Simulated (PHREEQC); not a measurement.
Dissolve 0.00044 mol FeCl3 and 7.8e-05 mol CaCl2 per kg of water at 80 °C. Closed to the air; pH follows from the charge balance.

Computed with PHREEQC (ion-association model, phreeqc.dat).

Question: Give the saturation index SI = log(IAP/K) of Goethite (FeOOH), Hematite (Fe2O3), before anything precipitates. Which could form?

Answer: Goethite +5.98; Hematite +14.19. Supersaturated: Goethite, Hematite. (pH 3.15.)

Constants without temperature data keep their 25 °C values here.
